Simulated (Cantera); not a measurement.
A closed system holds: 1 mol Pb, 0.72 mol CO, 0.3 mol NH₃, at 1023.15 K and 10.0 Pa.

These are equilibrium values from Cantera (NASA tables, ideal gas, pure condensed phases), not measurements of a reactor. Candidate condensed phases: C, C₆H₆, C₇H₈, C₈H₁₈, H₂O, Pb, PbO, PbO₂, Pb₃O₄; 139 gas species. Rates play no part.

### Question
What is the equilibrium state?

### Answer
- x(CO) = 0.400
- x(Pb) = 0.267
- x(H₂) = 0.250
- x(N₂) = 0.0832
- x(CO₂) = 5.69e-6
- x(H₂O) = 2.72e-6
- x(Pb₂) = 1.18e-6
- x(HCN) = 1.07e-6
- n(Pb(l)) = 0.518 mol
- gas amount = 1.802 mol
- log10 activity of PbO₂(s) (absent) = -25.68
